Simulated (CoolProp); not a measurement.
A single-stage vapour-compression cycle with CHF3 (R23): evaporating at 218.15 K (dew point), condensing at 249.15 K (bubble point), superheat 5 K, subcooling 0 K, compressor efficiency 0.9, no pressure losses. Each further row changes one setting.

Model: reference Helmholtz-energy equation of state, Penoncello 2003, in CoolProp.

```
case                              cooling COP  pressure ratio  discharge temperature (K)  refrigerating effect (kJ/kg)  volumetric capacity (kJ/m³)
--------------------------------  -----------  --------------  -------------------------  ----------------------------  ---------------------------
as stated                                   …            3.16                      282.1                           176                         2850
evaporating temperature 223.15 K            …            2.57                      276.7                           178                         3510
condensing temperature 244.15 K          6.42            2.68                      273.1                           184                         2960
subcooling 5 K                           5.43            3.16                      282.1                           184                         2960
superheat 15 K                              …            3.16                      293.7                           184                         2800
compressor efficiency 0.8                4.64            3.16                      287.0                           176                         2850
```

Task: Fill in the missing entries.

Result: 
- as stated, cooling COP: 5.22
- evaporating temperature 223.15 K, cooling COP: 6.51
- superheat 15 K, cooling COP: 5.13
